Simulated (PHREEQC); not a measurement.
NaOH is added in steps, without added water, to 1 kg of water holding 0.17 mol/kgw HF, 0.0013 mol/kgw (NH4)2SiF6 and 0.0017 mol/kgw HCl, at 50 °C. Oxygen alone is held at its pressure in air (log pO2 = -0.68). The system is closed to CO2. The run lets SiO2(a), Halite precipitate or redissolve, and no other solid.

Base run: PHREEQC, ion-association model, phreeqc.dat. Each further column changes one thing. The table gives pH.

```
NaOH added (mol)   base  (NH4)2SiF6 left out  diluted 5-fold with water  diluted 100-fold with water  no solid may form
----------------  -----  -------------------  -------------------------  ---------------------------  -----------------
0                  1.95                 1.95                       2.41                         3.18               1.95
0.02969            2.50                 2.50                       4.15                        11.63               2.50
0.05344            2.84                 2.84                      11.40                        11.88               2.84
0.08313            3.21                 3.21                      11.82                        12.06               3.21
0.1069             3.50                 3.50                      11.99                        12.16               3.50
0.1366             3.94                 3.94                      12.13                        12.26               3.94
0.1603             4.55                 4.55                      12.21                        12.32               4.55
0.19              11.07                11.37                      12.30                        12.38              11.07
```

Constants without temperature data keep their 25 °C values here. SiF6-2 is the database's only silicon fluoride. Solids allowed in the column '(NH4)2SiF6 left out': Halite.
